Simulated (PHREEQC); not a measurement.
Part of a PHREEQC output (ion-association model, phreeqc.dat) (species under 1e-09 mol/kgw left out):

```
Initial solution 1.

-----------------------------Solution composition------------------------------

	Elements           Molality       Moles

	Mn(2)             1.300e-03   1.300e-03
	Na                2.400e-01   2.400e-01
	S(6)              1.213e-01   1.213e-01

----------------------------Description of solution----------------------------

                                       pH  =   7.157      Charge balance
                                       pe  =   4.000
    Specific Conductance (µS/cm,  25°C)  = 17240
                        Density (g/cm³)  =   1.01234
                               Volume (L)  =   1.00484
                        Activity of water  =   0.994
                 Ionic strength (mol/kgw)  =   3.112e-01
                       Mass of water (kg)  =   1.000e+00
                 Total alkalinity (eq/kg)  =   1.461e-17
                       Temperature (°C)  =  25.00
                  Electrical balance (eq)  =   4.485e-14
 Percent error, 100*(Cat-|An|)/(Cat+|An|)  =   0.00
                               Iterations  =   6
                                  Total H  = 1.110124e+02
                                  Total O  = 5.599142e+01

----------------------------Distribution of species----------------------------

                                               Log       Log       Log    mole V
   Species          Molality    Activity  Molality  Activity     Gamma  cm³/mol

   OH-             2.154e-07   1.445e-07    -6.667    -6.840    -0.173     -3.27
   H+              8.917e-08   6.964e-08    -7.050    -7.157    -0.107      0.00
   H2O             5.551e+01   9.943e-01     1.744    -0.002     0.000     18.07
Mn(2)         1.300e-03
   MnSO4           6.860e-04   7.369e-04    -3.164    -3.133     0.031     22.54
   Mn+2            6.139e-04   1.762e-04    -3.212    -3.754    -0.542    -17.13
   MnOH+           9.103e-08   6.467e-08    -7.041    -7.189    -0.148     (0)
Na            2.400e-01
   Na+             2.144e-01   1.563e-01    -0.669    -0.806    -0.137     -0.80
   NaSO4-          2.561e-02   1.842e-02    -1.592    -1.735    -0.143     18.62
S(6)          1.213e-01
   SO4-2           9.501e-02   2.352e-02    -1.022    -1.629    -0.606     16.50
   NaSO4-          2.561e-02   1.842e-02    -1.592    -1.735    -0.143     18.62
   MnSO4           6.860e-04   7.369e-04    -3.164    -3.133     0.031     22.54
   HSO4-           2.173e-07   1.592e-07    -6.663    -6.798    -0.135     40.75

------------------------------Saturation indices-------------------------------

  Phase               SI** log IAP   log K(298 K,   1 atm)

  H2(g)           -22.36    -25.46   -3.10  H2
  H2O(g)           -1.51     -0.00    1.50  H2O
  Hausmannite      -7.04     53.99   61.03  Mn3O4
  Manganite        -3.63     21.71   25.34  MnOOH
  O2(g)           -38.56    -41.46   -2.89  O2
  Pyrochroite      -4.64     10.56   15.20  Mn(OH)2
  Pyrolusite       -8.51     32.87   41.38  MnO2:H2O

**For a gas, SI = log10(fugacity). Fugacity = pressure * phi / 1 atm.
  For ideal gases, phi = 1.
```

Question: What share of the Mn does its main species hold, and what mean charge does dissolved Mn carry?

Answer: MnSO4 holds 53 % of the Mn; over all its species the charge per Mn is 0.94.

No solid was allowed to form. Rows of some solids may be left out of the saturation table. The pe isn't typed and stays at its default of 4, so the indices of metals, sulfur and redox gases mean little.
